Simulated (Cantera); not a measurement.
Charge: 1 mol CH3SiCl3, 0.0068 mol C2H4, a varied amount of H2, 0.019 mol HCl, held at 0.100 bar.

These are equilibrium values from Cantera (NASA tables, ideal gas, pure condensed phases), not measurements of a reactor. Candidate condensed phases: C, C6H6, C7H8, C8H18, Si, SiC; 109 gas species. The feed counts by its element totals alone. The tables' values for SiCl3 are old estimates. The numbers say what is thermodynamically allowed, not how fast it happens.

Stable condensed phases, one row left out:

```
T in K \ n(H2) in mol
         7.5  15  23  30  38  45  53  61  68  76  83  91
   1848    A   A   A   A   A   A   B   B   B   B   B   B
   1823    A   A   A   A   A   A   A   B   B   B   B   B
   1798    A   A   A   A   A   A   A   B   B   B   B   B
   1773    A   A   A   A   A   A   A   A   B   B   B   B
   1748    A   A   A   A   A   A   A   A   A   B   B   B
   1723    A   A   A   A   A   A   A   A   A   B   B   B
   1698    A   A   A   A   A   A   A   A   A   A   B   B
   1673    A   A   A   A   A   A   A   A   A   A   B   B
   1648    A   A   A   A   A   A   A   A   A   A   A   B
   1623    A   A   A   A   A   A   A   A   A   A   A   B
   1598    A   A   A   A   A   A   A   A   A   A   B   B
   1548    A   A   A   A   A   A   A   A   A   B   B   B
```

A: C + SiC; B: SiC.

Question: Give the row for 1573 K.

Answer: 7.5: C + SiC; 15: C + SiC; 23: C + SiC; 30: C + SiC; 38: C + SiC; 45: C + SiC; 53: C + SiC; 61: C + SiC; 68: C + SiC; 76: C + SiC; 83: SiC; 91: SiC.
